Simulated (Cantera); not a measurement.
A perfectly stirred reactor is fed with C2H4 : O2 : N2 = 1 : 5.08 : 37.1 (molar parts), equivalence ratio 0.59, at 4.70 bar; it is adiabatic with a 675 K inlet, and is followed from long to short residence time, starting on the burning branch (τ in s: 0.086, 0.038, 0.017, 0.0074, 0.0033, 0.0015, 0.00064, 0.00029, 0.00013, 5.6e-05).

Computed with Cantera and GRI-Mech 3.0 (53 species, 325 reactions). GRI-Mech 3.0 was tuned for natural gas; its chemistry of ethylene as a main component is partial and can be far from experiment.

**Question.** What does this change do: C2H4 1 to 1.5 parts?

**Answer.** 
```tsv
quantity	before	after
blow-out, bracketed by the residence times tried	burning at 0.640 ms, out at 0.290 ms	burning at 56.0 µs, the shortest tried
x(C2H4) at τ = 86.0 ms	7.58e-6	2.34e-6
x(O2) at τ = 86.0 ms	0.0483	0.0135
x(C2H6) at τ = 86.0 ms	4.62e-11	2.23e-12
x(C2H2) at τ = 86.0 ms	2.39e-6	3.35e-6
x(CH2) at τ = 86.0 ms	2.70e-9	2.05e-8
x(C2H4) at τ = 1.50 ms	8.71e-5	3.14e-5
x(O2) at τ = 1.50 ms	0.0502	0.0162
x(C2H6) at τ = 1.50 ms	9.90e-9	4.88e-10
x(C2H2) at τ = 1.50 ms	7.37e-6	1.62e-5
x(CH2) at τ = 1.50 ms	1.70e-7	7.31e-7
```
